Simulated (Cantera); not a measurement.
Standard-state values (1 bar) from the NASA 1993 polynomials, evaluated with Cantera. Values are per mole of reaction as written; species without (g) are pure solids or liquids, kept so even where they would boil at 1 bar.

Problem. Between 300 and 2873 K, where is each reaction favourable under standard conditions?
- 2 NH3(g) + 5 ZrO2(g) ⇌ 2 NO2(g) + 3 H2O2(g) + 5 Zr

Solution. 
- 2 NH3(g) + 5 ZrO2(g) ⇌ 2 NO2(g) + 3 H2O2(g) + 5 Zr: ΔG° is 1295 kJ at 300 K and 2033 kJ at 2873 K; it stays positive (K < 1). ΔH° is 1487 kJ and ΔS° -190 J/K at 2873 K.
